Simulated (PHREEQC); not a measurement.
Part of a PHREEQC output (ion-association model, wateq4f.dat) (species under 1e-09 mol/kgw left out):

```
Initial solution 1.

-----------------------------Solution composition------------------------------

	Elements           Molality       Moles

	F                 8.061e-03   8.061e-03
	K                 6.100e-05   6.100e-05
	N(-3)             2.000e-04   2.000e-04
	Si                1.000e-04   1.000e-04

----------------------------Description of solution----------------------------

                                       pH  =   2.729      Charge balance
                                       pe  =   4.000
                        Activity of water  =   1.000
                 Ionic strength (mol/kgw)  =   2.322e-03
                       Mass of water (kg)  =   1.000e+00
                 Total alkalinity (eq/kg)  =  -7.800e-03
                       Temperature (°C)  =  25.00
                  Electrical balance (eq)  =   1.762e-18
 Percent error, 100*(Cat-|An|)/(Cat+|An|)  =   0.00
                               Iterations  =  19
                                  Total H  = 1.110206e+02
                                  Total O  = 5.550622e+01

----------------------------Distribution of species----------------------------

                                               Log       Log       Log    mole V
   Species          Molality    Activity  Molality  Activity     Gamma  cm³/mol

   H+              1.961e-03   1.866e-03    -2.708    -2.729    -0.022      0.00
   H2O             5.551e+01   9.998e-01     1.744    -0.000     0.000     18.07
F             8.061e-03
   HF              5.255e-03   5.258e-03    -2.279    -2.279     0.000     (0)
   F-              1.982e-03   1.879e-03    -2.703    -2.726    -0.023     (0)
   SiF6-2          9.990e-05   8.100e-05    -4.000    -4.092    -0.091     (0)
   H2F2            7.201e-05   7.205e-05    -4.143    -4.142     0.000     (0)
   HF2-            3.999e-05   3.790e-05    -4.398    -4.421    -0.023     (0)
K             6.100e-05
   K+              6.100e-05   5.782e-05    -4.215    -4.238    -0.023     (0)
N(-3)         2.000e-04
   NH4+            2.000e-04   1.896e-04    -3.699    -3.722    -0.023     (0)
Si            1.000e-04
   SiF6-2          9.990e-05   8.100e-05    -4.000    -4.092    -0.091     (0)
   H4SiO4          1.002e-07   1.003e-07    -6.999    -6.999     0.000     (0)

------------------------------Saturation indices-------------------------------

  Phase               SI** log IAP   log K(298 K,   1 atm)

  Chalcedony       -3.45     -7.00   -3.55  SiO2
  Cristobalite     -3.41     -7.00   -3.59  SiO2
  H2(g)           -13.46    -16.61   -3.15  H2
  H2O(g)           -1.51     -0.00    1.51  H2O
  NH3(g)          -12.01    -10.24    1.77  NH3
  O2(g)           -56.27    -59.16   -2.89  O2
  Quartz           -3.02     -7.00   -3.98  SiO2
  Silicagel        -3.98     -7.00   -3.02  SiO2
  SiO2(a)          -4.29     -7.00   -2.71  SiO2

**For a gas, SI = log10(fugacity). Fugacity = pressure * phi / 1 atm.
  For ideal gases, phi = 1.
```

Question: What share of the F does its main species hold, and what mean charge does dissolved F carry?

Answer: HF holds 65 % of the F; over all its species the charge per F is -0.28.

No solid was allowed to form. Complexes and solids missing from the database can't appear. SiF6-2 is the database's only silicon fluoride. Rows of some solids may be left out of the saturation table. The pe isn't typed and stays at its default of 4, so the indices of metals, sulfur and redox gases mean little.
